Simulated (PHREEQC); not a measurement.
Part of a PHREEQC output (ion-association model, wateq4f.dat) (species under 1e-09 mol/kgw left out):

```
Initial solution 1.

-----------------------------Solution composition------------------------------

	Elements           Molality       Moles

	Mg                8.700e-04   8.700e-04
	Ni                1.800e-02   1.800e-02
	S(6)              4.087e-02   4.087e-02

----------------------------Description of solution----------------------------

                                       pH  =   1.733      Charge balance
                                       pe  =   4.000
                        Activity of water  =   0.999
                 Ionic strength (mol/kgw)  =   7.330e-02
                       Mass of water (kg)  =   1.000e+00
                 Total alkalinity (eq/kg)  =  -4.400e-02
                       Temperature (°C)  =  51.00
                  Electrical balance (eq)  =  -8.674e-17
 Percent error, 100*(Cat-|An|)/(Cat+|An|)  =  -0.00
                               Iterations  =   9
                                  Total H  = 1.110564e+02
                                  Total O  = 5.566970e+01

----------------------------Distribution of species----------------------------

                                               Log       Log       Log    mole V
   Species          Molality    Activity  Molality  Activity     Gamma  cm³/mol

   H+              2.226e-02   1.851e-02    -1.653    -1.733    -0.080      0.00
   H2O             5.551e+01   9.987e-01     1.744    -0.001     0.000     18.24
Mg            8.700e-04
   Mg+2            4.518e-04   1.913e-04    -3.345    -3.718    -0.373     (0)
   MgSO4           4.182e-04   4.253e-04    -3.379    -3.371     0.007     (0)
Ni            1.800e-02
   Ni+2            1.224e-02   4.770e-03    -1.912    -2.322    -0.409     (0)
   NiSO4           5.754e-03   5.852e-03    -2.240    -2.233     0.007     (0)
   Ni(SO4)2-2      3.363e-06   1.310e-06    -5.473    -5.883    -0.409     (0)
S(6)          4.087e-02
   HSO4-           2.174e-02   1.714e-02    -1.663    -1.766    -0.103     (0)
   SO4-2           1.295e-02   5.122e-03    -1.888    -2.291    -0.403     (0)
   NiSO4           5.754e-03   5.852e-03    -2.240    -2.233     0.007     (0)
   MgSO4           4.182e-04   4.253e-04    -3.379    -3.371     0.007     (0)
   Ni(SO4)2-2      3.363e-06   1.310e-06    -5.473    -5.883    -0.409     (0)

------------------------------Saturation indices-------------------------------

  Phase               SI** log IAP   log K(324 K,   1 atm)

  Brucite         -15.50     -0.25   15.25  Mg(OH)2
  Bunsenite        -9.90      1.14   11.04  NiO
  Epsomite         -4.04     -6.01   -1.97  MgSO4:7H2O
  H2(g)           -11.47    -14.72   -3.25  H2
  H2O(g)           -0.89     -0.00    0.89  H2O
  Morenosite       -2.43     -4.62   -2.19  NiSO4:7H2O
  Ni(OH)2         -11.45      1.14   12.59  Ni(OH)2
  Ni4(OH)6SO4     -33.18     -1.18   32.00  Ni4(OH)6SO4
  O2(g)           -52.19    -55.23   -3.03  O2
  Retgersite       -2.64     -4.62   -1.98  NiSO4:6H2O

**For a gas, SI = log10(fugacity). Fugacity = pressure * phi / 1 atm.
  For ideal gases, phi = 1.
```

Question: What share of the Mg does its main species hold, and what mean charge does dissolved Mg carry?

Answer: Mg+2 holds 52 % of the Mg; over all its species the charge per Mg is 1.04.

This is a speciation only: nothing precipitates in the calculation. Constants without temperature data keep their 25 °C values here. Rows of some solids may be left out of the saturation table. The pe isn't typed and stays at its default of 4, so the indices of metals, sulfur and redox gases mean little. Solids whose constants lack an enthalpy keep their 25 °C log K in the table.
